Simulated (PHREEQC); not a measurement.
Part of a PHREEQC output (ion-association model, phreeqc.dat) (species under 1e-09 mol/kgw left out):

```
Initial solution 1.

-----------------------------Solution composition------------------------------

	Elements           Molality       Moles

	C(4)              1.200e-02   1.200e-02
	Na                2.408e-02   2.408e-02
	Si                4.200e-05   4.200e-05

----------------------------Description of solution----------------------------

                                       pH  =  11.126      Charge balance
                                       pe  =   4.000
    Specific Conductance (µS/cm,  20°C)  = 2070
                        Density (g/cm³)  =   0.99956
                               Volume (L)  =   1.00174
                        Activity of water  =   0.999
                 Ionic strength (mol/kgw)  =   3.180e-02
                       Mass of water (kg)  =   1.000e+00
                 Total alkalinity (eq/kg)  =   2.408e-02
                       Total CO2 (mol/kg)  =   1.200e-02
                       Temperature (°C)  =  20.00
                  Electrical balance (eq)  =  -1.388e-12
 Percent error, 100*(Cat-|An|)/(Cat+|An|)  =  -0.00
                               Iterations  =   8
                                  Total H  = 1.110147e+02
                                  Total O  = 5.554347e+01

----------------------------Distribution of species----------------------------

                                               Log       Log       Log    mole V
   Species          Molality    Activity  Molality  Activity     Gamma  cm³/mol

   OH-             1.087e-03   9.146e-04    -2.964    -3.039    -0.075     -4.16
   H2O             5.551e+01   9.994e-01     1.744    -0.000     0.000     18.05
C(4)          1.200e-02
   CO3-2           9.343e-03   4.969e-03    -2.030    -2.304    -0.274     -5.19
   NaCO3-          1.614e-03   1.368e-03    -2.792    -2.864    -0.072     -1.27
   HCO3-           1.033e-03   8.825e-04    -2.986    -3.054    -0.069     24.49
   NaHCO3          9.688e-06   9.759e-06    -5.014    -5.011     0.003      1.80
   CO2             1.580e-08   1.591e-08    -7.801    -7.798     0.003     34.19
Na            2.408e-02
   Na+             2.246e-02   1.911e-02    -1.649    -1.719    -0.070     -1.55
   NaCO3-          1.614e-03   1.368e-03    -2.792    -2.864    -0.072     -1.27
   NaHCO3          9.688e-06   9.759e-06    -5.014    -5.011     0.003      1.80
Si            4.200e-05
   H3SiO4-         3.958e-05   3.344e-05    -4.403    -4.476    -0.073     27.97
   H4SiO4          2.016e-06   2.031e-06    -5.696    -5.692     0.003     52.53
   H2SiO4-2        4.089e-07   2.175e-07    -6.388    -6.663    -0.274     (0)

------------------------------Saturation indices-------------------------------

  Phase               SI** log IAP   log K(293 K,   1 atm)

  Chalcedony       -2.08     -5.69   -3.61  SiO2
  CO2(g)           -6.39     -7.80   -1.41  CO2
  H2(g)           -30.29    -33.38   -3.09  H2
  H2O(g)           -1.63     -0.00    1.63  H2O
  O2(g)           -24.41    -27.26   -2.85  O2
  Quartz           -1.64     -5.69   -4.06  SiO2
  SiO2(a)          -2.94     -5.69   -2.75  SiO2

**For a gas, SI = log10(fugacity). Fugacity = pressure * phi / 1 atm.
  For ideal gases, phi = 1.
```

Task: What share of the Si does its main species hold, and what mean charge does dissolved Si carry?

Result: H3SiO4- holds 94 % of the Si; over all its species the charge per Si is -0.96.

Precipitation was switched off in this run. Rows of some solids may be left out of the saturation table. The pe isn't typed and stays at its default of 4, so the indices of metals, sulfur and redox gases mean little.
